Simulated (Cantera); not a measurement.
Charge: 1 mol CH3SiCl3, 0.045 mol HCl, 47 mol H2.

Points: T (K) = 900, 1000, 1100, 1200, 1300, 1400, 1500, 1600, 1700, 1800, 1900, 2000; P (Pa) = 100, 220, 460, 1000, 2200, 4600, 10000, 22000, 46000, 100000.

Cantera's Mixture.equilibrate('TP', solver="vcs", rtol=1e-11, max_steps=5000) on the NASA tables stopped like this:

```
ERROR: FAILURE its = 5001!

*******************************************************************************
CanteraError thrown by MultiPhase::equilibrate:
VCS solver failed. Return code: -1
*******************************************************************************
```

What got this run through?

This is not unique; one that fits is The failure is numerical, not chemical. The same input converged with solver="gibbs", rtol=1e-10, max_steps=50000, and the result passed a check of the equilibrium conditions:
```
    900        100  C(gr) + SiC(b)
   1000        100  SiC(b)
   1100        100  SiC(b)
   1200        100  C(gr) + SiC(b)
   1300        100  C(gr) + SiC(b)
   1400        100  C(gr) + SiC(b)
   1500        100  C(gr) + SiC(b)
   1600        100  C(gr) + SiC(b)
   1700        100  C(gr) + SiC(b)
   1800        100  C(gr) + SiC(b)
   1900        100  C(gr) + SiC(b)
   2000        100  C(gr) + SiC(b)
    900        220  C(gr) + SiC(b)
   1000        220  SiC(b)
   1100        220  SiC(b)
   1200        220  SiC(b)
   1300        220  C(gr) + SiC(b)
   1400        220  C(gr) + SiC(b)
   1500        220  C(gr) + SiC(b)
   1600        220  C(gr) + SiC(b)
   1700        220  C(gr) + SiC(b)
   1800        220  C(gr) + SiC(b)
   1900        220  SiC(b)
   2000        220  C(gr) + SiC(b)
    900        460  C(gr) + SiC(b)
   1000        460  SiC(b)
   1100        460  SiC(b)
   1200        460  SiC(b)
   1300        460  C(gr) + SiC(b)
   1400        460  C(gr) + SiC(b)
   1500        460  C(gr) + SiC(b)
   1600        460  C(gr) + SiC(b)
   1700        460  C(gr) + SiC(b)
   1800        460  SiC(b)
   1900        460  SiC(b)
   2000        460  SiC(b)
    900       1000  SiC(b)
   1000       1000  SiC(b)
   1100       1000  SiC(b)
   1200       1000  SiC(b)
   1300       1000  SiC(b)
   1400       1000  C(gr) + SiC(b)
   1500       1000  C(gr) + SiC(b)
   1600       1000  C(gr) + SiC(b)
   1700       1000  C(gr) + SiC(b)
   1800       1000  SiC(b)
   1900       1000  SiC(b)
   2000       1000  SiC(b)
    900       2200  SiC(b)
   1000       2200  SiC(b)
   1100       2200  SiC(b)
   1200       2200  SiC(b)
   1300       2200  SiC(b)
   1400       2200  SiC(b)
   1500       2200  C(gr) + SiC(b)
   1600       2200  C(gr) + SiC(b)
   1700       2200  C(gr) + SiC(b)
   1800       2200  SiC(b)
   1900       2200  SiC(b)
   2000       2200  SiC(b)
    900       4600  SiC(b)
   1000       4600  SiC(b)
   1100       4600  SiC(b)
   1200       4600  SiC(b)
   1300       4600  SiC(b)
   1400       4600  SiC(b)
   1500       4600  SiC(b)
   1600       4600  C(gr) + SiC(b)
   1700       4600  C(gr) + SiC(b)
   1800       4600  SiC(b)
   1900       4600  SiC(b)
   2000       4600  SiC(b)
    900      1e+04  SiC(b)
   1000      1e+04  SiC(b)
   1100      1e+04  SiC(b)
   1200      1e+04  SiC(b)
   1300      1e+04  SiC(b)
   1400      1e+04  SiC(b)
   1500      1e+04  SiC(b)
   1600      1e+04  SiC(b)
   1700      1e+04  SiC(b)
   1800      1e+04  SiC(b)
   1900      1e+04  SiC(b)
   2000      1e+04  SiC(b)
    900    2.2e+04  SiC(b)
   1000    2.2e+04  SiC(b)
   1100    2.2e+04  SiC(b)
   1200    2.2e+04  SiC(b)
   1300    2.2e+04  SiC(b)
   1400    2.2e+04  SiC(b)
   1500    2.2e+04  SiC(b)
   1600    2.2e+04  SiC(b)
   1700    2.2e+04  SiC(b)
   1800    2.2e+04  SiC(b)
   1900    2.2e+04  SiC(b)
   2000    2.2e+04  SiC(b)
    900    4.6e+04  SiC(b)
   1000    4.6e+04  SiC(b)
   1100    4.6e+04  SiC(b)
   1200    4.6e+04  SiC(b)
   1300    4.6e+04  SiC(b)
   1400    4.6e+04  SiC(b)
   1500    4.6e+04  SiC(b)
   1600    4.6e+04  SiC(b)
   1700    4.6e+04  SiC(b)
   1800    4.6e+04  SiC(b)
   1900    4.6e+04  SiC(b)
   2000    4.6e+04  SiC(b)
    900      1e+05  SiC(b)
   1000      1e+05  SiC(b)
   1100      1e+05  SiC(b)
   1200      1e+05  SiC(b)
   1300      1e+05  SiC(b)
   1400      1e+05  SiC(b)
   1500      1e+05  SiC(b)
   1600      1e+05  SiC(b)
   1700      1e+05  SiC(b)
   1800      1e+05  SiC(b)
   1900      1e+05  SiC(b)
   2000      1e+05  SiC(b)
```

The gas is ideal and each condensed phase is pure. The feed counts by its element totals alone. The tables' values for SiCl3 are old estimates.
